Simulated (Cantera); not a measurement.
Mixture: C2H4 : O2 : N2 : H2 = 1 : 5.26 : 19.8 : 0.24 (molar parts), equivalence ratio 0.59, at 1.01 bar, adiabatic and at constant volume. Ignition delay is the time to a rise of 400 K.

Cantera simulation using GRI-Mech 3.0 (53 species, 325 reactions); the numbers are that mechanism's predictions, not measurements. GRI-Mech 3.0 was tuned for natural gas; its chemistry of ethylene as a main component is partial and can be far from experiment. Where the delays flatten at high temperature, the 400 K rule measures the pace of heat release, not the induction time.

Question: Predict: delay at 1323 K; delay at 1423 K; delay at 1523 K; delay at 1623 K; apparent activation energy between 1573 and 1673 K.

Answer: 
- delay at 1323 K: 62.9 µs
- delay at 1423 K: 38.1 µs
- delay at 1523 K: 26.1 µs
- delay at 1623 K: 19.1 µs
- apparent activation energy between 1573 and 1673 K: 64 kJ/mol
